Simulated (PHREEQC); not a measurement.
PHREEQC input (ion-association model, phreeqc.dat):

```
SOLUTION 1
  temp 13
  units mol/kgw
  pH 7 charge
  Cl 0.0111
  Cu(2) 0.0047
  S(6) 0.021
  Na 0.042
END
```

Output:

```
Initial solution 1.

-----------------------------Solution composition------------------------------

	Elements           Molality       Moles

	Cl                1.110e-02   1.110e-02
	Cu(2)             4.700e-03   4.700e-03
	Na                4.200e-02   4.200e-02
	S(6)              2.100e-02   2.100e-02

----------------------------Description of solution----------------------------

                                       pH  =   3.043      Charge balance
                                       pe  =   4.000
    Specific Conductance (µS/cm,  13°C)  = 3788
                        Density (g/cm³)  =   1.00271
                               Volume (L)  =   1.00096
                        Activity of water  =   0.999
                 Ionic strength (mol/kgw)  =   6.761e-02
                       Mass of water (kg)  =   1.000e+00
                 Total alkalinity (eq/kg)  =  -1.700e-03
                       Temperature (°C)  =  13.00
                  Electrical balance (eq)  =   6.272e-14
 Percent error, 100*(Cat-|An|)/(Cat+|An|)  =   0.00
                               Iterations  =   8
                                  Total H  = 1.110141e+02
                                  Total O  = 5.559022e+01

----------------------------Distribution of species----------------------------

                                               Log       Log       Log    mole V
   Species          Molality    Activity  Molality  Activity     Gamma  cm³/mol

   H+              1.073e-03   9.051e-04    -2.970    -3.043    -0.074      0.00
   OH-             5.316e-12   4.220e-12   -11.274   -11.375    -0.100     -4.50
   H2O             5.551e+01   9.987e-01     1.744    -0.001     0.000     18.03
Cl            1.110e-02
   Cl-             1.108e-02   8.836e-03    -1.956    -2.054    -0.098     17.76
   CuCl+           2.112e-05   1.689e-05    -4.675    -4.772    -0.097      4.58
   CuCl2           6.893e-08   7.001e-08    -7.162    -7.155     0.007     14.28
   CuCl3-          2.199e-12   1.759e-12   -11.658   -11.755    -0.097     (0)
   CuCl4-2         1.352e-16   5.831e-17   -15.869   -16.234    -0.365     (0)
Cu(2)         4.700e-03
   Cu+2            2.897e-03   1.310e-03    -2.538    -2.883    -0.345    -26.05
   CuSO4           1.782e-03   1.810e-03    -2.749    -2.742     0.007     11.29
   CuCl+           2.112e-05   1.689e-05    -4.675    -4.772    -0.097      4.58
   CuCl2           6.893e-08   7.001e-08    -7.162    -7.155     0.007     14.28
   CuOH+           1.808e-08   1.446e-08    -7.743    -7.840    -0.097     (0)
   Cu2(OH)2+2      6.227e-11   2.642e-11   -10.206   -10.578    -0.372     (0)
   Cu(OH)2         3.281e-11   3.332e-11   -10.484   -10.477     0.007     (0)
   CuCl3-          2.199e-12   1.759e-12   -11.658   -11.755    -0.097     (0)
   CuCl4-2         1.352e-16   5.831e-17   -15.869   -16.234    -0.365     (0)
   Cu(OH)3-        2.745e-21   2.216e-21   -20.561   -20.655    -0.093     (0)
   Cu(OH)4-2       1.149e-30   4.878e-31   -29.940   -30.312    -0.372     (0)
H(0)          1.293e-17
   H2              6.467e-18   6.569e-18   -17.189   -17.183     0.007     28.62
Na            4.200e-02
   Na+             4.062e-02   3.294e-02    -1.391    -1.482    -0.091     -1.91
   NaSO4-          1.381e-03   1.125e-03    -2.860    -2.949    -0.089     15.91
   NaOH            1.369e-23   1.390e-23   -22.864   -22.857     0.007     (0)
O(0)          0.000e+00
   O2              0.000e+00   0.000e+00   -62.058   -62.051     0.007     29.29
S(6)          2.100e-02
   SO4-2           1.721e-02   7.377e-03    -1.764    -2.132    -0.368     13.23
   CuSO4           1.782e-03   1.810e-03    -2.749    -2.742     0.007     11.29
   NaSO4-          1.381e-03   1.125e-03    -2.860    -2.949    -0.089     15.91
   HSO4-           6.275e-04   5.065e-04    -3.202    -3.295    -0.093     39.43

------------------------------Saturation indices-------------------------------

  Phase               SI** log IAP   log K(286 K,   1 atm)

  H2(g)           -14.12    -17.18   -3.07  H2
  H2O(g)           -1.83     -0.00    1.83  H2O
  Halite           -5.10     -3.54    1.56  NaCl
  O2(g)           -59.26    -62.05   -2.79  O2

**For a gas, SI = log10(fugacity). Fugacity = pressure * phi / 1 atm.
  For ideal gases, phi = 1.
```

This is a speciation only: nothing precipitates in the calculation. Species that the database lacks are ignored. Constants without temperature data keep their 25 °C values here. Rows of some solids may be left out of the saturation table. The pe isn't typed and stays at its default of 4, so the indices of metals, sulfur and redox gases mean little. Solids whose constants lack an enthalpy keep their 25 °C log K in the table.
